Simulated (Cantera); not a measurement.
Input (Python, Cantera) and output of one run.

```python
import numpy as np
import cantera as ct

gas_names = """
    C CCL CCL2 CCL3 CCL4 CH CHCL CHCL3 CH2 CH2CL2 CH3 CH3CL CH4 C2 C2CL2 C2CL4 C2CL6 C2H C2HCL
    C2H2,acetylene C2H2,vinylidene C2H3,vinyl C2H4 C2H5 C2H6 C3 C3H3,propargyl C3H4,allene C3H4,propyne
    C3H4,cyclo- C3H5,allyl C3H6,propylene C3H6,cyclo- C3H7,n-propyl C3H7,i-propyl C3H8 C4 C4H2
    C4H4,1,3-cyclo- C4H6,butadiene C4H6,2-butyne C4H6,cyclo- C4H8,1-butene C4H8,cis2-buten
    C4H8,tr2-butene C4H8,isobutene C4H8,cyclo- C4H9,n-butyl C4H9,i-butyl C4H9,s-butyl C4H9,t-butyl
    C4H10,isobutane C4H10,n-butane C5 C5H6,1,3cyclo- C5H8,cyclo- C5H10,1-pentene C5H10,cyclo-
    C5H11,pentyl C5H11,t-pentyl C5H12,n-pentane C5H12,i-pentane CH3C(CH3)2CH3 C6H2 C6H5,phenyl C6H6
    C6H10,cyclo- C6H12,1-hexene C6H12,cyclo- C6H13,n-hexyl C7H7,benzyl C7H8 C7H14,1-heptene
    C7H15,n-heptyl C7H16,n-heptane C8H8,styrene C8H10,ethylbenz C8H16,1-octene C8H17,n-octyl
    C8H18,isooctane C8H18,n-octane C9H19,n-nonyl C10H8,naphthale C10H21,n-decyl C12H9,o-bipheny
    C12H10,bipheny CL CL2 H HCL H2 Si SiC SiC2 SiC4H12 SiCL SiCL2 SiCL3 SiCL4 SiH SiHCL3 SiH2 SiH2CL2
    SiH3 SiH3CL SiH4 Si2 Si2C Si3
""".split()
cond_names = """
    C(gr) C6H6(L) C7H8(L) C8H18(L),n-octa Si(cr) Si(L) SiC(b)
""".split()


def load(file, names, dense=False):
    # The tables refer to 1 bar. Condensed volumes are neglected.
    table = {s.name: s for s in ct.Species.list_from_file(file)}
    out = []
    for n in names:
        d = dict(table[n].input_data)
        d["thermo"] = dict(d["thermo"], **{"reference-pressure": 1e5})
        if dense:
            d["equation-of-state"] = {"model": "constant-volume", "density": "1e6 g/cm^3"}
        out.append(ct.Species.from_dict(d))
    return out


gas = ct.Solution(thermo="ideal-gas", species=load("nasa_gas.yaml", gas_names))
cond = {s.name: ct.Solution(thermo="fixed-stoichiometry", species=[s], name=s.name)
        for s in load("nasa_condensed.yaml", cond_names, dense=True)}
atoms = {
    '(CH3)2SiCl2': {'C': 2, 'H': 6, 'Si': 1, 'CL': 2},
    'C2H2': {'C': 2, 'H': 2},
    'H2': {'H': 2},
}
top_T = {'C(gr)': 4500, 'SiC(b)': 3050}  # K; cautious upper limits of use, not melting points


def equilibrate(T, P, feed):
    n = {}
    for name, mol in feed.items():
        for a, k in atoms[name].items():
            n[a] = n.get(a, 0.0) + k * mol
    gas.TPX = T, P, n
    mass = sum(n.values()) * gas.mean_molecular_weight
    gas.equilibrate("TP")
    valid = [c for c in cond.values() if c.min_temp <= T <= top_T.get(c.name, c.max_temp)]
    mix = ct.Mixture([(gas, mass / gas.mean_molecular_weight)] + [(c, 0.0) for c in valid])
    mix.T, mix.P = T, P
    mix.equilibrate("TP", solver="vcs", rtol=1e-11, max_steps=5000)
    return mix


results = []
T = 2573  # K
P = 13332.2  # Pa
for m in [4.9, 10, 22, 48, 100, 220, 470]:
    feed = {'(CH3)2SiCl2': 1, 'C2H2': 0.016, 'H2': m}  # mol
    mix = equilibrate(T, P, feed)
    results.append((T, P, feed, dict(zip(mix.species_names, mix.species_moles))))
    x = sorted(zip(gas.X, gas.species_names), reverse=True)
    print(f"T = {T:g} K  P = {P:g} Pa  n(H2) = {m:g} mol  gas = {mix.phase_moles(0):.4g} mol")
    print("   x: " + "  ".join(f"{s} {v:.3e}" for v, s in x if v > 0.0001))
    print("   condensed (mol): " + ("  ".join(f"{mix.phase(i).name} {mix.phase_moles(i):.4g}"
          for i in range(1, mix.n_phases) if mix.phase_moles(i) > 1e-12) or "none"))
```

It prints:

```
T = 2573 K  P = 13332.2 Pa  n(H2) = 4.9 mol  gas = 9.628 mol
   x: H2 6.914e-01  HCL 1.610e-01  H 7.823e-02  Si 1.713e-02  SiCL2 1.476e-02  CL 1.280e-02  C2H2,acetylene 1.008e-02  SiC2 5.446e-03  SiCL 4.177e-03  Si2C 2.939e-03  SiH 1.234e-03  SiH2 2.583e-04  Si2 1.437e-04
   condensed (mol): C(gr) 1.173  SiC(b) 0.5258
T = 2573 K  P = 13332.2 Pa  n(H2) = 10 mol  gas = 15.11 mol
   x: H2 7.538e-01  HCL 1.089e-01  H 8.167e-02  Si 1.713e-02  C2H2,acetylene 1.099e-02  CL 8.287e-03  SiCL2 6.191e-03  SiC2 5.446e-03  Si2C 2.939e-03  SiCL 2.705e-03  SiH 1.288e-03  SiH2 2.816e-04  Si2 1.437e-04
   condensed (mol): C(gr) 1.075  SiC(b) 0.4067
T = 2573 K  P = 13332.2 Pa  n(H2) = 22 mol  gas = 28.02 mol
   x: H2 8.067e-01  H 8.449e-02  HCL 6.163e-02  Si 1.713e-02  C2H2,acetylene 1.176e-02  SiC2 5.446e-03  CL 4.534e-03  Si2C 2.939e-03  SiCL2 1.853e-03  SiCL 1.480e-03  SiH 1.332e-03  SiH2 3.014e-04  Si2 1.437e-04  C2H 1.028e-04
   condensed (mol): C(gr) 0.9128  SiC(b) 0.05447
T = 2573 K  P = 13332.2 Pa  n(H2) = 48 mol  gas = 55.35 mol
   x: H2 8.488e-01  H 8.667e-02  HCL 3.270e-02  C2H2,acetylene 1.238e-02  Si 1.055e-02  SiC2 3.354e-03  CL 2.345e-03  Si2C 1.115e-03  SiH 8.417e-04  SiCL 4.714e-04  SiCL2 3.054e-04  SiH2 1.953e-04  C2H 1.055e-04
   condensed (mol): C(gr) 0.193
T = 2573 K  P = 13332.2 Pa  n(H2) = 100 mol  gas = 109.8 mol
   x: H2 8.773e-01  H 8.811e-02  HCL 1.679e-02  C2H2,acetylene 7.710e-03  Si 6.376e-03  SiC2 1.222e-03  CL 1.184e-03  SiH 5.173e-04  Si2C 3.162e-04  SiCL 1.439e-04  SiH2 1.220e-04
   condensed (mol): none
T = 2573 K  P = 13332.2 Pa  n(H2) = 220 mol  gas = 235.5 mol
   x: H2 8.944e-01  H 8.897e-02  HCL 7.894e-03  C2H2,acetylene 3.892e-03  Si 3.399e-03  CL 5.515e-04  SiC2 3.225e-04  SiH 2.784e-04
   condensed (mol): none
T = 2573 K  P = 13332.2 Pa  n(H2) = 470 mol  gas = 497.2 mol
   x: H2 9.026e-01  H 8.938e-02  HCL 3.751e-03  C2H2,acetylene 1.925e-03  Si 1.720e-03  CL 2.609e-04  SiH 1.416e-04
   condensed (mol): none
```

These are equilibrium values from Cantera (NASA tables, ideal gas, pure condensed phases), not measurements of a reactor. The feed counts by its element totals alone. The tables' values for SiCl, SiCl3 are old estimates; treat these amounts as uncertain. Gases not in the tables: Si2H6 and higher silanes.
